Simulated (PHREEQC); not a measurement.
PHREEQC input (ion-association model, phreeqc.dat):

```
SOLUTION 1
  temp 20
  pressure 10
  units mol/kgw
  pH 7 charge
  Cl 0.19044
  N(-3) 0.19
  Li 0.00044
END
```

Output (species under 1e-08 mol/kgw left out):

```
Initial solution 1.

-----------------------------Solution composition------------------------------

	Elements           Molality       Moles

	Cl                1.904e-01   1.904e-01
	Li                4.400e-04   4.400e-04
	N(-3)             1.900e-01   1.900e-01

----------------------------Description of solution----------------------------

                                       pH  =   5.200      Charge balance
                                       pe  =   4.000
    Specific Conductance (µS/cm,  20°C)  = 20217
                        Density (g/cm³)  =   1.00186
                               Volume (L)  =   1.00830
                        Activity of water  =   0.994
                 Ionic strength (mol/kgw)  =   1.904e-01
                       Mass of water (kg)  =   1.000e+00
                 Total alkalinity (eq/kg)  =   5.381e-17
                       Temperature (°C)  =  20.00
                           Pressure (atm)  = 10.00
                  Electrical balance (eq)  =   3.419e-14
 Percent error, 100*(Cat-|An|)/(Cat+|An|)  =   0.00
                               Iterations  =   7
                                  Total H  = 1.117724e+02
                                  Total O  = 5.550622e+01

----------------------------Distribution of species----------------------------

                                               Log       Log       Log    mole V
   Species          Molality    Activity  Molality  Activity     Gamma  cm³/mol

   H+              7.874e-06   6.306e-06    -5.104    -5.200    -0.096      0.00
   H2O             5.551e+01   9.935e-01     1.744    -0.003     0.000     18.04
Cl            1.904e-01
   Cl-             1.904e-01   1.373e-01    -0.720    -0.862    -0.142     18.27
Li            4.400e-04
   Li+             4.400e-04   3.347e-04    -3.357    -3.475    -0.119     -0.88
N(-3)         1.900e-01
   NH4+            1.900e-01   1.307e-01    -0.721    -0.884    -0.163     18.09
   NH3             7.873e-06   8.226e-06    -5.104    -5.085     0.019     24.20

------------------------------Saturation indices-------------------------------

  Phase               SI** log IAP   log K(293 K,  10 atm)

  H2(g)           -18.44    -21.53   -3.09  H2
  H2O(g)           -1.63     -0.00    1.63  H2O
  NH3(g)           -6.98     -5.08    1.90  NH3
  O2(g)           -48.11    -50.97   -2.86  O2

**For a gas, SI = log10(fugacity). Fugacity = pressure * phi / 1 atm.
  For ideal gases, phi = 1.
```

This is a speciation only: nothing precipitates in the calculation. Rows of some solids may be left out of the saturation table. The pe isn't typed and stays at its default of 4, so the indices of metals, sulfur and redox gases mean little.
